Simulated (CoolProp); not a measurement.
CHF3 (R23) at 384.44 K and 16.5 MPa is throttled through a valve to 0.536 MPa with no heat exchange. Each further row changes one setting.

Computed with CoolProp (reference Helmholtz-energy equation of state, Penoncello 2003).

```tsv
case	temperature change (K)	final density (kg/m³)
as stated	(withheld)	(withheld)
outlet pressure 0.161 MPa	(withheld)	(withheld)
outlet pressure 0.697 MPa	(withheld)	(withheld)
```

Problem. What belongs in the gaps?

Solution. 
- as stated, temperature change (K): -114.7
- as stated, final density (kg/m³): 17.8
- outlet pressure 0.161 MPa, temperature change (K): -121.5
- outlet pressure 0.161 MPa, final density (kg/m³): 5.26
- outlet pressure 0.697 MPa, temperature change (K): -111.9
- outlet pressure 0.697 MPa, final density (kg/m³): 23.3
